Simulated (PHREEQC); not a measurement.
PHREEQC input (ion-association model, wateq4f.dat):

```
SOLUTION 1
  temp 25
  units mmol/kgw
  pH 7 charge
  N(-3) 1.8
  C(4) 4.54
  Na 1.08
END
```

Output (species under 1e-08 mol/kgw left out):

```
Initial solution 1.

-----------------------------Solution composition------------------------------

	Elements           Molality       Moles

	C(4)              4.540e-03   4.540e-03
	N(-3)             1.800e-03   1.800e-03
	Na                1.080e-03   1.080e-03

----------------------------Description of solution----------------------------

                                       pH  =   6.564      Charge balance
                                       pe  =   4.000
                        Activity of water  =   1.000
                 Ionic strength (mol/kgw)  =   2.876e-03
                       Mass of water (kg)  =   1.000e+00
                 Total alkalinity (eq/kg)  =   2.880e-03
                       Total CO2 (mol/kg)  =   4.540e-03
                       Temperature (°C)  =  25.00
                  Electrical balance (eq)  =   1.151e-15
 Percent error, 100*(Cat-|An|)/(Cat+|An|)  =   0.00
                               Iterations  =   8
                                  Total H  = 1.110225e+02
                                  Total O  = 5.551817e+01

----------------------------Distribution of species----------------------------

                                               Log       Log       Log    mole V
   Species          Molality    Activity  Molality  Activity     Gamma  cm³/mol

   H+              2.881e-07   2.729e-07    -6.540    -6.564    -0.024      0.00
   OH-             3.892e-08   3.668e-08    -7.410    -7.436    -0.026     (0)
   H2O             5.551e+01   9.999e-01     1.744    -0.000     0.000     18.07
C(4)          4.540e-03
   HCO3-           2.874e-03   2.713e-03    -2.542    -2.566    -0.025     (0)
   CO2             1.664e-03   1.665e-03    -2.779    -2.779     0.000     (0)
   NaHCO3          1.551e-06   1.552e-06    -5.809    -5.809     0.000     (0)
   CO3-2           5.869e-07   4.663e-07    -6.231    -6.331    -0.100     (0)
N(-3)         1.800e-03
   NH4+            1.796e-03   1.694e-03    -2.746    -2.771    -0.026     (0)
   NH3             3.537e-06   3.537e-06    -5.451    -5.451     0.000     (0)
Na            1.080e-03
   Na+             1.078e-03   1.017e-03    -2.967    -2.993    -0.025     (0)
   NaHCO3          1.551e-06   1.552e-06    -5.809    -5.809     0.000     (0)

------------------------------Saturation indices-------------------------------

  Phase               SI** log IAP   log K(298 K,   1 atm)

  CO2(g)           -1.31     -2.78   -1.47  CO2
  H2(g)           -21.13    -24.28   -3.15  H2
  H2O(g)           -1.51     -0.00    1.51  H2O
  Nahcolite        -5.01     -5.56   -0.55  NaHCO3
  Natron          -11.01    -12.32   -1.31  Na2CO3:10H2O
  NH3(g)           -7.22     -5.45    1.77  NH3
  O2(g)           -40.93    -43.82   -2.89  O2
  Thermonatrite   -12.44    -12.32    0.12  Na2CO3:H2O
  Trona           -17.08    -17.88   -0.80  NaHCO3:Na2CO3:2H2O

**For a gas, SI = log10(fugacity). Fugacity = pressure * phi / 1 atm.
  For ideal gases, phi = 1.
```

This is a speciation only: nothing precipitates in the calculation. Rows of some solids may be left out of the saturation table. The pe isn't typed and stays at its default of 4, so the indices of metals, sulfur and redox gases mean little.
